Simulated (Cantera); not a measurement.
A closed system holds: 1 mol SF6, 0.086 mol H2, 0.047 mol O2, held at 1 atm.

Equilibrium computed with Cantera from the NASA thermochemical tables; the gas is ideal and each condensed phase is pure. Candidate condensed phases: H2O, H2SO4, S; 43 gas species. The tables' values for SOF2, SF5 are old estimates; treat these amounts as uncertain. The numbers say what is thermodynamically allowed, not how fast it happens. All values below are at 1175 K.

Base state: SF6 0.813, HF 0.146, SO2F2 0.0365, O2 0.00345, F 0.000486, SF4 0.000324, SOF2 2.56e-5, SF5 1.12e-5 (mole fractions); condensed: gas only.

Task: What changes in the equilibrium state with this change: pressure from 1 atm to 13.3 mbar?

Result: 
```csv
species,before,after
SF6,0.813,0.801
HF,0.146,0.145
SO2F2,0.0365,0.0370
F,0.000486,0.0113
SF4,0.000324,0.00340
SOF2,2.56e-5,0.000273
SF5,1.12e-5,3.59e-5
O2,0.00345,0.00238
```
